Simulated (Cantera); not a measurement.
SiH2Cl2 + C2H4 + H2 + CH4 (silicon carbide growth)

Feed: 1 mol SiH2Cl2, a varied amount of C2H4, 13 mol H2, 0.09 mol CH4, equilibrated at 0.100 bar.

These are equilibrium values from Cantera (NASA tables, ideal gas, pure condensed phases), not measurements of a reactor. Candidate condensed phases: C, C6H6, C7H8, C8H18, Si, SiC; 109 gas species. Mutual solubility and eutectic melting of coexisting phases are not modelled. The tables' values for SiCl3 are old estimates. Kinetics and transport are ignored.

Q: Map the stable condensed phases over T = 973, 1123, 1273, 1423, 1573, 1723, 1873, 2023, 2173, 2323, 2473, 2623 K and n(C2H4) in mol = 0.055, 0.076, 0.097, 0.12, 0.14, 0.16, 0.18, 0.2, 0.22, 0.25, 0.27, 0.29, 0.31.

A: 
```
T in K \ n(C2H4) in mol
         0.055 0.076 0.097  0.12  0.14  0.16  0.18   0.2  0.22  0.25  0.27  0.29  0.31
   2623      A     A     A     A     A     A     A     A     A     A     A     A     A
   2473      B     B     B     B     B     B     B     B     B     B     B     B     B
   2323      C     C     C     C     C     C     C     B     B     B     B     B     B
   2173      C     C     C     C     C     C     C     C     C     C     C     B     B
   2023      C     C     C     C     C     C     C     C     C     C     C     B     B
   1873      C     C     C     C     C     C     C     C     C     C     C     B     B
   1723      C     C     C     C     C     C     C     C     C     C     B     B     B
   1573      C     C     C     C     C     C     C     C     C     C     B     B     B
   1423      C     C     C     C     C     C     C     C     C     C     C     B     B
   1273      C     C     C     C     C     C     C     C     C     C     B     B     B
   1123      C     C     C     C     C     C     C     C     C     B     B     B     B
    973      C     C     C     C     C     C     C     C     B     B     B     B     B
```
A: gas only; B: SiC; C: Si + SiC.
